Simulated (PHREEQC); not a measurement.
A made-up water analysis in mg/kgw, 28 °C, pH 3.62, pe 9.8:

```json
[
 {"constituent": "Na", "mg/kgw": "84.1"},
 {"constituent": "K", "mg/kgw": "16.4"},
 {"constituent": "Ca", "mg/kgw": "158"},
 {"constituent": "Mg", "mg/kgw": "31.6"},
 {"constituent": "Cl", "mg/kgw": "35.5"},
 {"constituent": "S(6) as SO4", "mg/kgw": "629"},
 {"constituent": "Fe(3)", "mg/kgw": "1.49"},
 {"constituent": "Al", "mg/kgw": "0.483"},
 {"constituent": "Zn", "mg/kgw": "3.62"},
 {"constituent": "Ba", "mg/kgw": "1.32"}
]
```

Valence states are taken as typed.

Model: ion-association model, wateq4f.dat, run in PHREEQC.

This is a speciation only: nothing precipitates in the calculation.

Estimate the ionic strength.

ionic strength 0.0205 mol/kgw.

In which forms is S present?

SO4-2 76 %, CaSO4 15 %, MgSO4 5.9 %, HSO4- 1.3 %, NaSO4- 0.8 % of the S.

The solution is supersaturated, for example in Barite, Jarosite-K, so a real one may precipitate; this is no full list. Complexes and solids missing from the database can't appear.
